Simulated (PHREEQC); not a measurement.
0.43 g of hydrous ferric oxide (600 m²/g; 0.2 weak and 0.005 strong sites per Fe, Dzombak-Morel constants, diffuse double layer) in 1 kg of water with 0.001 mol/kgw of an inert sodium salt and 2e-06 mol CuCl2 and 0.00028 mol MnCl2, at 25 °C; the pH is set by adding NaOH or the inert anion's acid. No oxygen is let in. No CO2 enters from the air. No solid was allowed to form.

Model: ion-association model, wateq4f.dat, run in PHREEQC.

```tsv
pH	Cu sorbed (%)	Mn sorbed (%)	surface charge σ (C/m²)	surface potential ψ (mV)
4	3.7	0.0	0.143	204
4.38	14.8	0.0	0.107	190
4.75	43.1	0.0	0.080	176
5.12	76.9	0.1	0.058	160
5.5	93.8	0.6	0.041	143
5.88	98.4	2.5	0.028	124
6.25	99.4	5.9	0.019	106
6.62	99.7	9.9	0.013	88
7	99.8	18.7	0.009	69
7.38	99.8	38.7	0.006	55
7.75	99.7	64.0	0.005	44
8.12	99.5	84.6	0.003	31
8.5	99.3	95.6	0.001	15
8.88	99.2	99.1	0.000	-5
9.25	99.2	99.8	-0.002	-26
9.62	99.1	100.0	-0.005	-47
10	99.1	100.0	-0.008	-68
```

Species that the database lacks are ignored. The database's constant for dissolved Cu(OH)2 is higher than later reviews accept.
